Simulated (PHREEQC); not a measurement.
PHREEQC input (Pitzer model, pitzer.dat):

```
SOLUTION 1
  temp 25
  units mol/kgw
  pH 7 charge
  Cl 3.662
  Na 3.6
  Ba 0.031
  Si 3.4e-05
END
```

Output (species under 1e-08 mol/kgw left out):

```
Initial solution 1.

-----------------------------Solution composition------------------------------

	Elements           Molality       Moles

	Ba                3.100e-02   3.100e-02
	Cl                3.662e+00   3.662e+00
	Na                3.600e+00   3.600e+00
	Si                3.400e-05   3.400e-05

----------------------------Description of solution----------------------------

                                       pH  =   6.436      Charge balance
                                       pe  =   4.000
    Specific Conductance (µS/cm,  25°C)  = 194164
                        Density (g/cm³)  =   1.12953
                               Volume (L)  =   1.07731
                        Activity of water  =   0.867
                 Ionic strength (mol/kgw)  =   3.693e+00
                       Mass of water (kg)  =   1.000e+00
                 Total alkalinity (eq/kg)  =   4.205e-16
                       Temperature (°C)  =  25.00
                  Electrical balance (eq)  =   1.489e-14
 Percent error, 100*(Cat-|An|)/(Cat+|An|)  =   0.00
                               Iterations  =  13
                         Gamma iterations  =   6
                      Osmotic coefficient  =   1.08926
                         Density of water  =   0.99704
                                  Total H  = 1.110126e+02
                                  Total O  = 5.550635e+01

----------------------------Distribution of species----------------------------

                                                    MacInnes  MacInnes
                                MacInnes       Log       Log       Log    mole V
   Species          Molality    Activity  Molality  Activity     Gamma  cm³/mol

   H+              1.414e-07   3.663e-07    -6.850    -6.436     0.413      0.00
   OH-             5.944e-08   2.395e-08    -7.226    -7.621    -0.395      1.70
   H2O             5.551e+01   8.667e-01     1.744    -0.062     0.000     18.07
Ba            3.100e-02
   Ba+2            3.100e-02   1.406e-02    -1.509    -1.852    -0.344     -8.08
Cl            3.662e+00
   Cl-             3.662e+00   2.104e+00     0.564     0.323    -0.241     19.70
Na            3.600e+00
   Na+             3.600e+00   3.582e+00     0.556     0.554    -0.002      0.68
Si            3.400e-05
   H4SiO4          3.392e-05   5.098e-05    -4.470    -4.293     0.177     52.08
   H3SiO4-         8.195e-08   2.052e-08    -7.086    -7.688    -0.601     29.76

------------------------------Saturation indices-------------------------------

  Phase               SI** log IAP   log K(298 K,   1 atm)

  Chalcedony       -0.62     -4.17   -3.55  SiO2
  H2O(g)           -1.56     -0.06    1.50  H2O
  Halite           -0.70      0.88    1.58  NaCl
  Quartz           -0.19     -4.17   -3.98  SiO2
  SiO2(a)          -1.51     -4.17   -2.66  SiO2

**For a gas, SI = log10(fugacity). Fugacity = pressure * phi / 1 atm.
  For ideal gases, phi = 1.
```

No solid was allowed to form. In brines, pH and single-ion activities rest on the MacInnes convention. Rows of some solids may be left out of the saturation table. The pe isn't typed and stays at its default of 4, so the indices of metals, sulfur and redox gases mean little.
